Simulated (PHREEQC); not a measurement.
PHREEQC input (ion-association model, wateq4f.dat):

```
SOLUTION 1
  temp 25
  units mol/kgw
  pH 7 charge
  F 0.124
  N(-3) 0.024
  Si 0.00021
END
```

Output:

```
Initial solution 1.

-----------------------------Solution composition------------------------------

	Elements           Molality       Moles

	F                 1.240e-01   1.240e-01
	N(-3)             2.400e-02   2.400e-02
	Si                2.100e-04   2.100e-04

----------------------------Description of solution----------------------------

                                       pH  =   2.598      Charge balance
                                       pe  =   4.000
                        Activity of water  =   0.998
                 Ionic strength (mol/kgw)  =   2.708e-02
                       Mass of water (kg)  =   1.000e+00
                 Total alkalinity (eq/kg)  =  -1.000e-01
                       Temperature (°C)  =  25.00
                  Electrical balance (eq)  =   3.144e-18
 Percent error, 100*(Cat-|An|)/(Cat+|An|)  =   0.00
                               Iterations  =  19
                                  Total H  = 1.112076e+02
                                  Total O  = 5.550622e+01

----------------------------Distribution of species----------------------------

                                               Log       Log       Log    mole V
   Species          Molality    Activity  Molality  Activity     Gamma  cm³/mol

   H+              2.875e-03   2.524e-03    -2.541    -2.598    -0.056      0.00
   OH-             4.655e-12   3.957e-12   -11.332   -11.403    -0.071     (0)
   H2O             5.551e+01   9.977e-01     1.744    -0.001     0.000     18.07
F             1.240e-01
   HF              6.717e-02   6.759e-02    -1.173    -1.170     0.003     (0)
   F-              2.101e-02   1.786e-02    -1.678    -1.748    -0.071     (0)
   H2F2            1.183e-02   1.191e-02    -1.927    -1.924     0.003     (0)
   HF2-            5.448e-03   4.631e-03    -2.264    -2.334    -0.071     (0)
   SiF6-2          2.100e-04   1.143e-04    -3.678    -3.942    -0.264     (0)
H(0)          8.965e-17
   H2              4.483e-17   4.511e-17   -16.348   -16.346     0.003     (0)
N(-3)         2.400e-02
   NH4+            2.400e-02   2.052e-02    -1.620    -1.688    -0.068     (0)
   NH3             4.634e-09   4.634e-09    -8.334    -8.334     0.000     (0)
O(0)          0.000e+00
   O2              0.000e+00   0.000e+00   -59.693   -59.690     0.003     (0)
Si            2.100e-04
   SiF6-2          2.100e-04   1.143e-04    -3.678    -3.942    -0.264     (0)
   H4SiO4          5.652e-14   5.687e-14   -13.248   -13.245     0.003     (0)
   H3SiO4-         3.894e-21   3.322e-21   -20.410   -20.479    -0.069     (0)
   H2SiO4-2        1.629e-31   8.953e-32   -30.788   -31.048    -0.260     (0)

------------------------------Saturation indices-------------------------------

  Phase               SI** log IAP   log K(298 K,   1 atm)

  Chalcedony       -9.69    -13.24   -3.55  SiO2
  Cristobalite     -9.66    -13.24   -3.59  SiO2
  H2(g)           -13.20    -16.35   -3.15  H2
  H2O(g)           -1.51     -0.00    1.51  H2O
  NH3(g)          -10.10     -8.33    1.77  NH3
  O2(g)           -56.80    -59.69   -2.89  O2
  Quartz           -9.26    -13.24   -3.98  SiO2
  Silicagel       -10.23    -13.24   -3.02  SiO2
  SiO2(a)         -10.53    -13.24   -2.71  SiO2

**For a gas, SI = log10(fugacity). Fugacity = pressure * phi / 1 atm.
  For ideal gases, phi = 1.
```

Precipitation was switched off in this run. wateq4f.dat counts part of the HF as a dimer, H2F2, which phreeqc.dat doesn't know; its constant is uncertain. SiF6-2 is the database's only silicon fluoride. Rows of some solids may be left out of the saturation table. The pe isn't typed and stays at its default of 4, so the indices of metals, sulfur and redox gases mean little.
